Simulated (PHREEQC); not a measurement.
0.8 g of hydrous ferric oxide (600 m²/g; 0.2 weak and 0.005 strong sites per Fe, Dzombak-Morel constants, diffuse double layer) in 1 kg of water with 0.001 mol/kgw of an inert sodium salt and 0.011 mmol/kgw NaAsO2 and 0.064 mmol/kgw Na2HAsO4, at 25 °C; the pH is set by adding NaOH or the inert anion's acid. The system is closed to oxygen. No CO2 enters from the air. No solid was allowed to form.

Equilibrium calculation in PHREEQC: ion-association model, wateq4f.dat.

Problem. Predict surface charge σ (C/m²), surface potential ψ (mV) at pH = 3.5, 6.5, 7.

Solution. 
```tsv
pH	surface charge σ (C/m²)	surface potential ψ (mV)
3.5	0.177	218
6.5	0.009	81
7	0.005	53
```

The oxide is taken as insoluble; below pH 4 it would dissolve.
